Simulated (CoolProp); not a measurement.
A simple Rankine cycle with isopentane: condensing at 332.15 K, boiler at 1.58 MPa, turbine inlet 428.5 K, turbine efficiency 0.65, pump efficiency 0.7, no recuperator. Each further row changes one setting.

Model: reference Helmholtz-energy equation of state, Lemmon 2006, in CoolProp. It is a short technical equation, of lower accuracy than the large ones.

```csv
case,thermal efficiency (%),net work (kJ/kg),heat in (kJ/kg),turbine exit temperature (K),volume ratio over the turbine
as stated,9.1,43.5,478,390.3,6.91
turbine inlet 448.5 K,[?],[?],530,412.7,[?]
condensing temperature 324.15 K,9.9,49.5,497,386.7,8.68
boiler pressure 1.11 MPa,7.6,[?],495,401.0,[?]
turbine efficiency 0.55,7.6,36.3,478,[?],6.98
```

**Question.** What belongs in the gaps?

**Answer.** 
- turbine inlet 448.5 K, thermal efficiency (%): 8.9
- turbine inlet 448.5 K, net work (kJ/kg): 47.3
- turbine inlet 448.5 K, volume ratio over the turbine: 6.62
- boiler pressure 1.11 MPa, net work (kJ/kg): 37.6
- boiler pressure 1.11 MPa, volume ratio over the turbine: 4.47
- turbine efficiency 0.55, turbine exit temperature (K): 393.7
